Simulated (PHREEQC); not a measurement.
Model water analysis in mmol/kgw, 20 °C, pH 2.11: Na 76.2; K 17; Ca 11.8; Mg 0.822; Cl 8.41; S(6) 57.7; Ba 0.02.

Cl is adjusted to close the charge balance.
Valence states are taken as typed.

Computed with PHREEQC (Pitzer model, pitzer.dat).

The ionic strength comes out as 0.190 mol/kgw and the specific conductance is 13000 µS/cm. The density is 1.006 g/cm³, the osmotic coefficient is 0.822 and the total alkalinity comes out as -20.7 meq/kg.

```csv
species,molality,activity,log γ
Na+,0.0762,0.0558,-0.135
SO4-2,0.0480,0.0111,-0.636
Cl-,0.0238,0.0171,-0.142
K+,0.0170,0.0122,-0.145
Ca+2,0.0118,0.00233,-0.704
H+,0.0109,0.00776,-0.149
HSO4-,0.00973,0.00714,-0.134
Mg+2,0.000822,0.000195,-0.625
Ba+2,2.00e-5,4.41e-6,-0.656
```

No solid was allowed to form. Saturation is exceeded, for instance for Barite; the values hold only as long as no solid forms.
